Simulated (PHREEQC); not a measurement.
NaHCO3 is added in steps, without added water, to 1 kg of water holding 1.8 mmol/kgw H3AsO3 and 1.3 mmol/kgw H2SO4, at 65 °C. The system is closed to oxygen. The system is closed to CO2. Only these solids could form: Arsenolite, Mirabilite, Nahcolite, Natron.

Base run: PHREEQC, ion-association model, wateq4f.dat. Each further column changes one thing. The table gives pH.

```tsv
NaHCO3 added (mol)	base	diluted 100-fold with water	diluted 5-fold with water	H3AsO3 from 0.0018 to 0.0036 mol/kgw	no solid may form
0	2.68	(withheld)	3.32	2.68	2.68
0.00036	2.75	(withheld)	(withheld)	2.75	2.75
0.00081	2.85	7.62	6.03	2.85	2.85
0.00117	2.96	7.72	6.37	2.96	2.96
0.00162	3.12	7.80	6.59	3.12	3.12
0.00198	3.33	7.85	6.71	3.33	3.33
0.00243	3.87	7.88	6.83	3.87	3.87
0.00279	5.15	7.90	6.90	5.15	5.15
0.00324	5.66	7.92	6.97	5.65	5.66
0.0036	5.85	7.93	7.02	5.84	5.85
```

Q: Complete the blanks.

A: 
- 0, diluted 100-fold with water: 4.59
- 0.00036, diluted 100-fold with water: 7.33
- 0.00036, diluted 5-fold with water: 3.83

Away from 25 °C the constants follow the database's enthalpies or fits; those with neither stay at their 25 °C values.
